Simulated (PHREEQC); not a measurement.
Part of a PHREEQC output (ion-association model, phreeqc.dat) (species under 1e-09 mol/kgw left out):

```
Initial solution 1.

-----------------------------Solution composition------------------------------

	Elements           Molality       Moles

	Cl                9.700e-05   9.700e-05
	Li                9.700e-05   9.700e-05
	S(6)              1.000e-02   1.000e-02

----------------------------Description of solution----------------------------

                                       pH  =   1.860      Charge balance
                                       pe  =   4.000
    Specific Conductance (µS/cm,  20°C)  = 5226
                        Density (g/cm³)  =   0.99893
                               Volume (L)  =   1.00206
                        Activity of water  =   1.000
                 Ionic strength (mol/kgw)  =   2.120e-02
                       Mass of water (kg)  =   1.000e+00
                 Total alkalinity (eq/kg)  =  -2.000e-02
                       Temperature (°C)  =  20.00
                  Electrical balance (eq)  =  -3.747e-12
 Percent error, 100*(Cat-|An|)/(Cat+|An|)  =  -0.00
                               Iterations  =   9
                                  Total H  = 1.110324e+02
                                  Total O  = 5.554622e+01

----------------------------Distribution of species----------------------------

                                               Log       Log       Log    mole V
   Species          Molality    Activity  Molality  Activity     Gamma  cm³/mol

   H+              1.555e-02   1.381e-02    -1.808    -1.860    -0.052      0.00
   H2O             5.551e+01   9.996e-01     1.744    -0.000     0.000     18.05
Cl            9.700e-05
   Cl-             9.700e-05   8.402e-05    -4.013    -4.076    -0.062     18.01
Li            9.700e-05
   Li+             9.566e-05   8.384e-05    -4.019    -4.077    -0.057     -1.16
   LiSO4-          1.344e-06   1.172e-06    -5.871    -5.931    -0.059     (0)
S(6)          1.000e-02
   SO4-2           5.549e-03   3.203e-03    -2.256    -2.494    -0.239     14.21
   HSO4-           4.449e-03   3.866e-03    -2.352    -2.413    -0.061     40.01
   LiSO4-          1.344e-06   1.172e-06    -5.871    -5.931    -0.059     (0)

------------------------------Saturation indices-------------------------------

  Phase               SI** log IAP   log K(293 K,   1 atm)

  H2(g)           -11.76    -14.85   -3.09  H2
  H2O(g)           -1.63     -0.00    1.63  H2O
  O2(g)           -61.47    -64.33   -2.85  O2

**For a gas, SI = log10(fugacity). Fugacity = pressure * phi / 1 atm.
  For ideal gases, phi = 1.
```

What share of the S does its main species hold, and what mean charge does dissolved S carry?

SO4-2 holds 55 % of the S; over all its species the charge per S is -1.55.

No solid was allowed to form. Species that the database lacks are ignored. Rows of some solids may be left out of the saturation table. The pe isn't typed and stays at its default of 4, so the indices of metals, sulfur and redox gases mean little.
